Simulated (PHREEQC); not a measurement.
Part of a PHREEQC output (ion-association model, wateq4f.dat) (species under 1e-09 mol/kgw left out):

```
Initial solution 1.

-----------------------------Solution composition------------------------------

	Elements           Molality       Moles

	F                 2.700e-01   2.700e-01
	N(-3)             4.200e-03   4.200e-03

----------------------------Description of solution----------------------------

                                       pH  =   1.977      Charge balance
                                       pe  =   4.000
                        Activity of water  =   0.996
                 Ionic strength (mol/kgw)  =   1.594e-02
                       Mass of water (kg)  =   1.000e+00
                 Total alkalinity (eq/kg)  =  -2.658e-01
                       Temperature (°C)  =  25.00
                  Electrical balance (eq)  =  -9.356e-11
 Percent error, 100*(Cat-|An|)/(Cat+|An|)  =  -0.00
                               Iterations  =   9
                                  Total H  = 1.112950e+02
                                  Total O  = 5.550622e+01

----------------------------Distribution of species----------------------------

                                               Log       Log       Log    mole V
   Species          Molality    Activity  Molality  Activity     Gamma  cm³/mol

   H+              1.174e-02   1.054e-02    -1.930    -1.977    -0.047      0.00
   H2O             5.551e+01   9.961e-01     1.744    -0.002     0.000     18.07
F             2.700e-01
   HF              1.424e-01   1.429e-01    -0.847    -0.845     0.002     (0)
   H2F2            5.302e-02   5.322e-02    -1.276    -1.274     0.002     (0)
   F-              1.029e-02   9.043e-03    -1.987    -2.044    -0.056     (0)
   HF2-            5.644e-03   4.959e-03    -2.248    -2.305    -0.056     (0)
N(-3)         4.200e-03
   NH4+            4.200e-03   3.703e-03    -2.377    -2.431    -0.055     (0)

------------------------------Saturation indices-------------------------------

  Phase               SI** log IAP   log K(298 K,   1 atm)

  H2(g)           -11.95    -15.10   -3.15  H2
  H2O(g)           -1.51     -0.00    1.51  H2O
  NH3(g)          -11.47     -9.70    1.77  NH3
  O2(g)           -59.28    -62.17   -2.89  O2

**For a gas, SI = log10(fugacity). Fugacity = pressure * phi / 1 atm.
  For ideal gases, phi = 1.
```

**Question.** What share of the F does its main species hold, and what mean charge does dissolved F carry?

**Answer.** HF holds 53 % of the F; over all its species the charge per F is -0.06.

Precipitation was switched off in this run. wateq4f.dat counts part of the HF as a dimer, H2F2, which phreeqc.dat doesn't know; its constant is uncertain. Rows of some solids may be left out of the saturation table. The pe isn't typed and stays at its default of 4, so the indices of metals, sulfur and redox gases mean little.
